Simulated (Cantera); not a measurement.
A freely propagating, adiabatic, planar premixed flame of C2H6 : O2 : N2 = 1 : 2.92 : 11 (molar parts), equivalence ratio 1.2, unburnt at 550 K and 100.0 Torr; mixture-averaged transport, grid criteria slope 0.08 and curve 0.16, no radiation.

Cantera simulation using GRI-Mech 3.0 (53 species, 325 reactions); the numbers are that mechanism's predictions, not measurements. Burning velocities carry a grid error of a few per cent, more on coarse grids.

Problem. How do the results move with these cheaper or finer settings: unity-Lewis-number transport; multicomponent transport; multicomponent+Soret transport; grid criteria slope 0.5, curve 1; grid criteria slope 0.25, curve 0.5; grid criteria slope 0.03, curve 0.06?

Solution. 
```
setting                               laminar burning velocity  thermal thickness  peak x(CH2O)  peak x(C2H4)  grid points
------------------------------------  ------------------------  -----------------  ------------  ------------  -----------
as above                                              144 cm/s            1.89 mm       0.00219       0.00675          162
unity-Lewis-number transport                         92.1 cm/s            2.45 mm       0.00182       0.00537          147
multicomponent transport                              144 cm/s            1.92 mm       0.00221       0.00682          162
multicomponent+Soret transport                        143 cm/s            1.90 mm       0.00229       0.00686          162
grid criteria slope 0.5, curve 1                      152 cm/s            2.11 mm       0.00216       0.00648           53
grid criteria slope 0.25, curve 0.5                   150 cm/s            1.95 mm       0.00219       0.00671           78
grid criteria slope 0.03, curve 0.06                  143 cm/s            1.87 mm       0.00219       0.00675          377
```
The base run took about 50 core-seconds (a rough figure).
Unity Lewis numbers drop preferential diffusion, which matters most where H2 and H carry the flame; Soret adds thermal diffusion.
